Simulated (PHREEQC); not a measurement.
Predominance of Cd at 25 °C: total Cd 2e-06 mol/kgw, in an inert sodium salt; pH is set by adding NaOH or an inert acid, and the ionic strength runs from 0.010 to 0.54 mol/kgw over the map. No CO2 enters from the air. The second axis is log10 of total C(4) in mol/kgw; Cd is present as Cd, under 0.21 atm of O2. Only these solids could form: Cd(OH)2, Otavite.  Each point names the form that holds most of the Cd.

Equilibrium calculation in PHREEQC: ion-association model, wateq4f.dat.

```
log total C(4) | pH from 4 to 13 in steps of 0.56
    -1 | 11111333333333222
  -1.5 | 11111333333333222
    -2 | 11111333333333222
  -2.5 | 11111133333333222
    -3 | 11111113333332222
  -3.5 | 11111111333332222
    -4 | 11111111333322222
  -4.5 | 11111111133322222
    -5 | 11111111111222222
  -5.5 | 11111111111222222
    -6 | 11111111111222222
  -6.5 | 11111111111222222
    -7 | 11111111111222222
```

Key: 1 = Cd+2, 2 = Cd(OH)2 (solid), 3 = Otavite (solid).

Phases and species missing from the database can't appear, and slow reactions may keep a real system off this map.
